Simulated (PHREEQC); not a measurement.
PHREEQC input (ion-association model, phreeqc.dat):

```
SOLUTION 1
  temp 65
  units mmol/kgw
  pH 7 charge
  Br 1.5
  Cl 0.78
  Mg 0.39
END
```

Output (species under 1e-12 mol/kgw left out):

```
Initial solution 1.

-----------------------------Solution composition------------------------------

	Elements           Molality       Moles

	Br                1.500e-03   1.500e-03
	Cl                7.800e-04   7.800e-04
	Mg                3.900e-04   3.900e-04

----------------------------Description of solution----------------------------

                                       pH  =   2.849      Charge balance
                                       pe  =   4.000
    Specific Conductance (µS/cm,  65°C)  = 1452
                        Density (g/cm³)  =   0.98066
                               Volume (L)  =   1.01988
                        Activity of water  =   1.000
                 Ionic strength (mol/kgw)  =   2.670e-03
                       Mass of water (kg)  =   1.000e+00
                 Total alkalinity (eq/kg)  =  -1.500e-03
                       Temperature (°C)  =  65.00
                  Electrical balance (eq)  =   1.098e-14
 Percent error, 100*(Cat-|An|)/(Cat+|An|)  =   0.00
                               Iterations  =   6
                                  Total H  = 1.110139e+02
                                  Total O  = 5.550622e+01

----------------------------Distribution of species----------------------------

                                               Log       Log       Log    mole V
   Species          Molality    Activity  Molality  Activity     Gamma  cm³/mol

   H+              1.500e-03   1.417e-03    -2.824    -2.849    -0.025      0.00
   OH-             9.434e-11   8.867e-11   -10.025   -10.052    -0.027     -4.05
   H2O             5.551e+01   9.999e-01     1.744    -0.000     0.000     18.37
Br            1.500e-03
   Br-             1.500e-03   1.409e-03    -2.824    -2.851    -0.027     25.04
Cl            7.800e-04
   Cl-             7.800e-04   7.333e-04    -3.108    -3.135    -0.027     17.95
Mg            3.900e-04
   Mg+2            3.900e-04   3.072e-04    -3.409    -3.513    -0.104    -23.31
   MgOH+           2.017e-11   1.902e-11   -10.695   -10.721    -0.026     (0)

------------------------------Saturation indices-------------------------------

  Phase               SI** log IAP   log K(338 K,   1 atm)

  H2(g)           -13.86    -17.00   -3.14  H2
  H2O(g)           -0.61     -0.00    0.61  H2O
  O2(g)           -43.92    -47.00   -3.08  O2

**For a gas, SI = log10(fugacity). Fugacity = pressure * phi / 1 atm.
  For ideal gases, phi = 1.
```

Precipitation was switched off in this run. At this temperature some constants are extrapolated from 25 °C, and those without enthalpy data are left unchanged. Rows of some solids may be left out of the saturation table. The pe isn't typed and stays at its default of 4, so the indices of metals, sulfur and redox gases mean little. Solids whose constants lack an enthalpy keep their 25 °C log K in the table.
